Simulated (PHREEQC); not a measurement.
PHREEQC input (ion-association model, wateq4f.dat):

```
SOLUTION 1
  temp 25
  units mol/kgw
  pH 7 charge
  S(6) 0.06
  Zn 0.06
  Cl 0.00089
  Ca 0.000145
  Na 0.0006
END
```

Output (species under 1e-10 mol/kgw left out):

```
Initial solution 1.

-----------------------------Solution composition------------------------------

	Elements           Molality       Moles

	Ca                1.450e-04   1.450e-04
	Cl                8.900e-04   8.900e-04
	Na                6.000e-04   6.000e-04
	S(6)              6.000e-02   6.000e-02
	Zn                6.000e-02   6.000e-02

----------------------------Description of solution----------------------------

                                       pH  =   5.572      Charge balance
                                       pe  =   4.000
                        Activity of water  =   0.999
                 Ionic strength (mol/kgw)  =   1.251e-01
                       Mass of water (kg)  =   1.000e+00
                 Total alkalinity (eq/kg)  =   4.912e-16
                       Temperature (°C)  =  25.00
                  Electrical balance (eq)  =  -1.887e-12
 Percent error, 100*(Cat-|An|)/(Cat+|An|)  =  -0.00
                               Iterations  =  10
                                  Total H  = 1.110124e+02
                                  Total O  = 5.574622e+01

----------------------------Distribution of species----------------------------

                                               Log       Log       Log    mole V
   Species          Molality    Activity  Molality  Activity     Gamma  cm³/mol

   H+              3.280e-06   2.677e-06    -5.484    -5.572    -0.088      0.00
   OH-             5.017e-09   3.734e-09    -8.300    -8.428    -0.128     (0)
   H2O             5.551e+01   9.985e-01     1.744    -0.001     0.000     18.07
Ca            1.450e-04
   Ca+2            8.860e-05   3.249e-05    -4.053    -4.488    -0.436     (0)
   CaSO4           5.640e-05   5.804e-05    -4.249    -4.236     0.013     (0)
   CaHSO4+         1.184e-09   9.103e-10    -8.927    -9.041    -0.114     (0)
Cl            8.900e-04
   Cl-             8.630e-04   6.451e-04    -3.064    -3.190    -0.126     (0)
   ZnCl+           2.691e-05   2.026e-05    -4.570    -4.693    -0.123     (0)
   ZnOHCl          9.035e-08   9.299e-08    -7.044    -7.032     0.013     (0)
   ZnCl2           1.330e-08   1.369e-08    -7.876    -7.864     0.013     (0)
Na            6.000e-04
   Na+             5.744e-04   4.420e-04    -3.241    -3.355    -0.114     (0)
   NaSO4-          2.561e-05   1.984e-05    -4.592    -4.702    -0.111     (0)
S(6)          6.000e-02
   SO4-2           2.591e-02   8.955e-03    -1.587    -2.048    -0.461     (0)
   ZnSO4           2.380e-02   2.450e-02    -1.623    -1.611     0.013     (0)
   Zn(SO4)2-2      5.101e-03   1.783e-03    -2.292    -2.749    -0.456     (0)
   CaSO4           5.640e-05   5.804e-05    -4.249    -4.236     0.013     (0)
   NaSO4-          2.561e-05   1.984e-05    -4.592    -4.702    -0.111     (0)
   HSO4-           3.062e-06   2.331e-06    -5.514    -5.633    -0.118     (0)
   CaHSO4+         1.184e-09   9.103e-10    -8.927    -9.041    -0.114     (0)
Zn            6.000e-02
   Zn+2            3.106e-02   1.167e-02    -1.508    -1.933    -0.425     (0)
   ZnSO4           2.380e-02   2.450e-02    -1.623    -1.611     0.013     (0)
   Zn(SO4)2-2      5.101e-03   1.783e-03    -2.292    -2.749    -0.456     (0)
   ZnCl+           2.691e-05   2.026e-05    -4.570    -4.693    -0.123     (0)
   ZnOH+           6.207e-06   4.773e-06    -5.207    -5.321    -0.114     (0)
   ZnOHCl          9.035e-08   9.299e-08    -7.044    -7.032     0.013     (0)
   Zn(OH)2         1.986e-08   2.044e-08    -7.702    -7.690     0.013     (0)
   ZnCl2           1.330e-08   1.369e-08    -7.876    -7.864     0.013     (0)

------------------------------Saturation indices-------------------------------

  Phase               SI** log IAP   log K(298 K,   1 atm)

  Bianchite        -2.22     -3.98   -1.76  ZnSO4:6H2O
  Goslarite        -2.03     -3.99   -1.96  ZnSO4:7H2O
  Gypsum           -1.96     -6.54   -4.58  CaSO4:2H2O
  H2(g)           -19.14    -22.29   -3.15  H2
  H2O(g)           -1.51     -0.00    1.51  H2O
  Halite           -8.13     -6.54    1.58  NaCl
  Mirabilite       -7.65     -8.76   -1.11  Na2SO4:10H2O
  O2(g)           -44.90    -47.79   -2.89  O2
  Portlandite     -16.14      6.66   22.80  Ca(OH)2
  Thenardite       -8.58     -8.76   -0.18  Na2SO4
  Zincite(c)       -1.93      9.21   11.14  ZnO
  Zincosite        -6.99     -3.98    3.01  ZnSO4
  Zn(OH)2-a        -3.24      9.21   12.45  Zn(OH)2
  Zn(OH)2-b        -2.54      9.21   11.75  Zn(OH)2
  Zn(OH)2-c        -2.99      9.21   12.20  Zn(OH)2
  Zn(OH)2-e        -2.29      9.21   11.50  Zn(OH)2
  Zn(OH)2-g        -2.50      9.21   11.71  Zn(OH)2
  Zn2(OH)2SO4      -2.27      5.23    7.50  Zn2(OH)2SO4
  Zn2(OH)3Cl       -5.54      9.66   15.20  Zn2(OH)3Cl
  Zn3O(SO4)2      -17.77      1.25   19.02  ZnO:2ZnSO4
  Zn4(OH)6SO4      -4.75     23.65   28.40  Zn4(OH)6SO4
  Zn5(OH)8Cl2      -9.97     28.53   38.50  Zn5(OH)8Cl2
  ZnCl2           -15.34     -8.31    7.03  ZnCl2
  ZnMetal         -35.69     -9.93   25.76  Zn
  ZnO(a)           -2.10      9.21   11.31  ZnO
  ZnSO4:H2O        -3.41     -3.98   -0.57  ZnSO4:H2O

**For a gas, SI = log10(fugacity). Fugacity = pressure * phi / 1 atm.
  For ideal gases, phi = 1.
```

This is a speciation only: nothing precipitates in the calculation. Rows of some solids may be left out of the saturation table. The pe isn't typed and stays at its default of 4, so the indices of metals, sulfur and redox gases mean little.
